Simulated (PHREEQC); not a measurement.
Part of a PHREEQC output (ion-association model, phreeqc.dat) (species under 1e-09 mol/kgw left out):

```
Initial solution 1.

-----------------------------Solution composition------------------------------

	Elements           Molality       Moles

	Al                2.600e-01   2.600e-01
	K                 1.300e-01   1.300e-01
	N(5)              7.800e-01   7.800e-01

----------------------------Description of solution----------------------------

                                       pH  =   5.156      Charge balance
                                       pe  =   4.000
    Specific Conductance (µS/cm,  25°C)  = 45009
                        Density (g/cm³)  =   1.04632
                               Volume (L)  =   1.01563
                        Activity of water  =   0.980
                 Ionic strength (mol/kgw)  =   1.325e+00
                       Mass of water (kg)  =   1.000e+00
                 Total alkalinity (eq/kg)  =   1.300e-01
                       Temperature (°C)  =  25.00
                           Pressure (atm)  = 100.00
                  Electrical balance (eq)  =  -1.121e-12
 Percent error, 100*(Cat-|An|)/(Cat+|An|)  =  -0.00
                               Iterations  =   9
                                  Total H  = 1.111425e+02
                                  Total O  = 5.797623e+01

----------------------------Distribution of species----------------------------

                                               Log       Log       Log    mole V
   Species          Molality    Activity  Molality  Activity     Gamma  cm³/mol

   H+              9.488e-06   6.990e-06    -5.023    -5.156    -0.133      0.00
   OH-             2.738e-09   1.534e-09    -8.563    -8.814    -0.251     -1.28
   H2O             5.551e+01   9.801e-01     1.744    -0.009     0.000     17.99
Al            2.600e-01
   Al+3            1.542e-01   9.856e-03    -0.812    -2.006    -1.194    -38.49
   AlOH+2          8.217e-02   1.401e-02    -1.085    -1.854    -0.768    -25.50
   Al(OH)2+        2.324e-02   1.493e-02    -1.634    -1.826    -0.192     (0)
   Al(OH)3         2.446e-04   3.318e-04    -3.612    -3.479     0.132     (0)
   Al(OH)4-        1.552e-04   9.431e-05    -3.809    -4.025    -0.216     (0)
K             1.300e-01
   K+              1.300e-01   7.627e-02    -0.886    -1.118    -0.232     10.32
N(5)          7.800e-01
   NO3-            7.800e-01   4.153e-01    -0.108    -0.382    -0.274     30.51

------------------------------Saturation indices-------------------------------

  Phase               SI** log IAP   log K(298 K, 100 atm)

  Al(OH)3(a)        2.66     13.43   10.77  Al(OH)3
  Gibbsite          5.29     13.43    8.14  Al(OH)3
  H2(g)           -18.36    -21.51   -3.15  H2
  H2O(g)           -1.48     -0.01    1.47  H2O
  O2(g)           -46.52    -49.47   -2.95  O2

**For a gas, SI = log10(fugacity). Fugacity = pressure * phi / 1 atm.
  For ideal gases, phi = 1.
```

Problem. What share of the Al does its main species hold, and what mean charge does dissolved Al carry?

Solution. Al+3 holds 59 % of the Al; over all its species the charge per Al is 2.50.

No solid was allowed to form. Examples of supersaturated solids here: Gibbsite (slow to form). Others may be too. Caution: at this ionic strength the ion-association model is outside its range; a Pitzer model would be the better tool where its parameters exist. Species that the database lacks are ignored. Under pressure, the constants of complexes without a molar volume in the database are unreliable. Rows of some solids may be left out of the saturation table. The pe isn't typed and stays at its default of 4, so the indices of metals, sulfur and redox gases mean little. The printed conductance leaves out ions that have no diffusion coefficient in the database. Solids without a molar volume get a wrong pressure term in the table.
